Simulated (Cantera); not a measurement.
A perfectly stirred reactor is fed with C2H6 : O2 : N2 = 1 : 5.47 : 21.9 (molar parts), equivalence ratio 0.64, at 12800 Torr; it is adiabatic with a 300 K inlet, and is followed from long to short residence time, starting on the burning branch (τ in s: 0.2, 0.058, 0.016, 0.0046, 0.0013, 0.00036, 0.0001, 2.8e-05, 8e-06).

Computed with Cantera and GRI-Mech 3.0 (53 species, 325 reactions). The pressure lies above the range GRI-Mech 3.0 was tuned for (to about 10 atm).

### Question
What does this change do: inlet temperature 300 to 598 K?

### Answer
| quantity | before | after |
|---|---|---|
| blow-out, bracketed by the residence times tried | burning at 0.360 ms, out at 0.100 ms | burning at 0.100 ms, out at 28.0 µs |
| x(C2H6) at τ = 0.200 s | 3.53e-7 | 7.06e-8 |
| x(O2) at τ = 0.200 s | 0.0682 | 0.0679 |
| x(HCN) at τ = 0.200 s | 1.10e-9 | 9.15e-9 |
| x(NO) at τ = 0.200 s | 9.30e-6 | 0.000378 |
| x(H2) at τ = 0.200 s | 4.56e-6 | 2.00e-5 |
| x(C2H6) at τ = 1.30 ms | 2.05e-5 | 6.31e-6 |
| x(O2) at τ = 1.30 ms | 0.0696 | 0.0686 |
| x(HCN) at τ = 1.30 ms | 1.14e-8 | 2.75e-8 |
| x(NO) at τ = 1.30 ms | 3.08e-6 | 1.99e-5 |
| x(H2) at τ = 1.30 ms | 0.000107 | 0.000118 |

### Question
What does this change do: pressure from 12800 Torr to 825 Torr?

### Answer
```tsv
quantity	before	after
blow-out, bracketed by the residence times tried	burning at 0.360 ms, out at 0.100 ms	burning at 0.360 ms, out at 0.100 ms
x(C2H6) at τ = 0.200 s	3.53e-7	1.04e-6
x(O2) at τ = 0.200 s	0.0682	0.0681
x(HCN) at τ = 0.200 s	1.10e-9	2.97e-9
x(NO) at τ = 0.200 s	9.30e-6	1.55e-5
x(H2) at τ = 0.200 s	4.56e-6	7.71e-5
x(C2H6) at τ = 1.30 ms	2.05e-5	3.49e-5
x(O2) at τ = 1.30 ms	0.0696	0.0712
x(HCN) at τ = 1.30 ms	1.14e-8	3.27e-8
x(NO) at τ = 1.30 ms	3.08e-6	5.43e-6
x(H2) at τ = 1.30 ms	0.000107	0.00133
```
